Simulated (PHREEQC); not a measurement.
0.07 g of hydrous ferric oxide (600 m²/g; 0.2 weak and 0.005 strong sites per Fe, Dzombak-Morel constants, diffuse double layer) in 1 kg of water with 0.05 mol/kgw of an inert sodium salt and 0.032 mmol/kgw CuCl2, at 25 °C; the pH is set by adding NaOH or the inert anion's acid. Oxygen is held at 0.21 atm. The system is closed to CO2. Precipitation was switched off in this run.

Base run: PHREEQC, ion-association model, wateq4f.dat. Each further column changes one thing. The table gives surface charge σ (C/m²).

| pH | base | background salt from 0.05 to 0.005 mol/kgw | oxide from 0.07 to 0.35 g/kgw | 0.00035 mol/kgw Ag2SO4 added |
|---|---|---|---|---|
| 3 | 0.357 | 0.303 | 0.357 | 0.086 |
| 4 | 0.294 | 0.183 | 0.294 | 0.083 |
| 4.5 | 0.239 | 0.133 | 0.239 | 0.080 |
| 5 | 0.184 | 0.093 | 0.183 | 0.074 |
| 6 | 0.106 | 0.049 | 0.093 | 0.058 |
| 7 | 0.052 | 0.021 | 0.037 | 0.040 |
| 7.5 | 0.031 | 0.012 | 0.019 | 0.029 |
| 8 | 0.015 | 0.005 | 0.005 | 0.016 |
| 9 | -0.012 | -0.004 | -0.023 | -0.002 |

The database's constant for dissolved Cu(OH)2 is higher than later reviews accept. The oxide is taken as insoluble; below pH 4 it would dissolve. In at least one series the solution becomes supersaturated in solids that the run did not let form, among them Tenorite, Cerargyrite.
